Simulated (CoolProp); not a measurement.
A single-stage vapour-compression cycle with CF3OCH3 (HFE-143m): evaporating at 294.15 K (dew point), condensing at 348.15 K (bubble point), superheat 8 K, subcooling 5 K, compressor efficiency 0.7, no pressure losses. Each further row changes one setting.

Computed with CoolProp (reference Helmholtz-energy equation of state, Akasaka 2012).

| case | cooling COP | pressure ratio | discharge temperature (K) | refrigerating effect (kJ/kg) | volumetric capacity (kJ/m³) |
|---|---|---|---|---|---|
| as stated | (withheld) | 3.91 | 364.9 | 113 | 2630 |
| evaporating temperature 299.15 K | (withheld) | 3.37 | 363.9 | 116 | 3130 |
| condensing temperature 343.15 K | (withheld) | (withheld) | (withheld) | (withheld) | 2830 |
| subcooling 10 K | 2.91 | 3.91 | 364.9 | 122 | 2830 |
| superheat 18 K | 2.78 | 3.91 | 374.6 | 123 | 2730 |
| compressor efficiency 0.6 | (withheld) | 3.91 | (withheld) | 113 | 2630 |

Question: Complete the blanks.

Answer: 
- as stated, cooling COP: 2.70
- evaporating temperature 299.15 K, cooling COP: 3.12
- condensing temperature 343.15 K, cooling COP: 3.14
- condensing temperature 343.15 K, pressure ratio: 3.51
- condensing temperature 343.15 K, discharge temperature (K): 359.4
- condensing temperature 343.15 K, refrigerating effect (kJ/kg): 121
- compressor efficiency 0.6, cooling COP: 2.31
- compressor efficiency 0.6, discharge temperature (K): 370.0
